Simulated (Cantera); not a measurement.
HMDSO + N2O + H2 (silicon oxide and oxynitride deposition)

A closed system holds: 1 mol HMDSO, a varied amount of N2O, 31 mol H2, equilibrated at 100000 Pa.

Method: chemical equilibrium by Gibbs-energy minimisation in Cantera with the NASA 1993 tables (ideal gas, pure condensed phases). Candidate condensed phases: C, C6H6, C7H8, C8H18, H2O, Si, SiC, SiO2, Si2N2O, Si3N4; 151 gas species. The feed counts by its element totals alone. Mutual solubility and eutectic melting of coexisting phases are not modelled. The tables hold silica as quartz up to 1696 K and as liquid above; real silica turns to tridymite and cristobalite and melts near 1996 K. The numbers say what is thermodynamically allowed, not how fast it happens.

Question: Map the stable condensed phases over T = 302, 452, 602, 752, 902, 1052, 1202, 1352, 1502, 1652 °C and n(N2O) in mol = 0.15, 0.32, 0.49, 0.66, 0.83, 1, 1.2, 1.3, 1.5, 1.7, 1.8.

Answer: 
```
T in °C \ n(N2O) in mol
         0.15 0.32 0.49 0.66 0.83    1  1.2  1.3  1.5  1.7  1.8
   1652     A    A    A    A    A    A    A    A    A    A    A
   1502     A    A    A    A    A    A    A    A    A    A    A
   1352     A    B    B    B    B    B    B    C    C    C    C
   1202     D    D    D    D    D    E    C    C    C    C    C
   1052     D    D    D    D    E    E    E    E    E    E    E
    902     D    D    D    D    E    E    E    E    E    E    E
    752     D    D    D    D    E    E    E    E    E    E    E
    602     F    F    F    F    G    G    G    G    G    G    G
    452     F    F    F    F    G    G    G    G    G    G    G
    302     F    F    F    F    G    G    G    G    G    G    G
```
A: C + SiC; B: C + SiC + Si2N2O; C: C + Si2N2O; D: C + SiC + SiO2 + Si2N2O; E: C + SiO2 + Si2N2O; F: SiC + SiO2 + Si2N2O; G: SiO2 + Si2N2O.
